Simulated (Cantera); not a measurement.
A perfectly stirred reactor is fed with C2H4 : O2 : N2 = 1 : 4.76 : 21.9 (molar parts), at 3.55 atm; it is adiabatic with a 525 K inlet, and is followed from long to short residence time, starting on the burning branch (τ in s: 0.16, 0.071, 0.031, 0.014, 0.006, 0.0026, 0.0011, 0.0005, 0.00022, 9.5e-05, 4.2e-05).

Cantera simulation using GRI-Mech 3.0 (53 species, 325 reactions); the numbers are that mechanism's predictions, not measurements. GRI-Mech 3.0 was tuned for natural gas; its chemistry of ethylene as a main component is partial and can be far from experiment.

x: mole fraction; the columns are a selection and need not sum to one.

```tsv
τ (s)	T (K)	x C2H4	x O2	x H	x CO	x CH2CO	x NO
0.16	1857	2.00e-6	0.0635	3.15e-6	0.000177	8.49e-7	5.82e-5
0.071	1855	?	0.0636	?	?	?	?
0.031	1853	6.30e-6	0.0636	1.13e-5	0.000483	3.13e-6	3.48e-5
0.014	1848	1.04e-5	0.0637	2.30e-5	0.000806	5.61e-6	3.05e-5
0.0060	1841	1.73e-5	0.0639	5.00e-5	0.00139	1.02e-5	2.67e-5
0.0026	1829	?	0.0643	?	?	?	?
0.0011	1809	4.70e-5	0.0650	0.000227	0.00408	3.12e-5	1.81e-5
0.00050	1780	7.70e-5	0.0662	0.000429	0.00662	5.14e-5	1.48e-5
0.00022	1734	0.000137	0.0684	0.000766	0.0109	8.71e-5	1.17e-5
9.5e-5	1659	0.000294	0.0728	0.00117	0.0184	0.000162	7.55e-6
4.2e-5	525	0.0362	0.172	<1e-12	<1e-12	<1e-12	<1e-12
```

Problem. Fill in the missing entries.

Solution. 
- 0.071, x C2H4: 3.62e-6
- 0.071, x H: 5.65e-6
- 0.071, x CO: 0.000286
- 0.071, x CH2CO: 1.65e-6
- 0.071, x NO: 4.27e-5
- 0.0026, x C2H4: 2.82e-5
- 0.0026, x H: 0.000107
- 0.0026, x CO: 0.00238
- 0.0026, x CH2CO: 1.79e-5
- 0.0026, x NO: 2.25e-5
